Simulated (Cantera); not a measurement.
A perfectly stirred reactor is fed with C₂H₆ : O₂ : N₂ = 1 : 4.32 : 16.2 (molar parts), at 5.00 bar; it is adiabatic with a 323 K inlet, and is followed from long to short residence time, starting on the burning branch (τ in s: 0.42, 0.14, 0.048, 0.016, 0.0055, 0.0018, 0.00063, 0.00021, 7.2e-05, 2.4e-05, 8.2e-06).

Detailed kinetics in Cantera: GRI-Mech 3.0 (53 species, 325 reactions).

One state of this run: T (K) = 2012; x C₂H₆ = 1.26e-5; x O₂ = 0.0400; x CH₄ = 3.13e-6; x HCN = 2.12e-7; x H₂O = 0.132. x: mole fraction; the columns are a selection and need not sum to one.

Task: Which value of τ (s) does it belong to?
(A) 0.00063
(B) 0.0018
(C) 7.2e-5
(D) 0.00021

Result: A, 0.00063
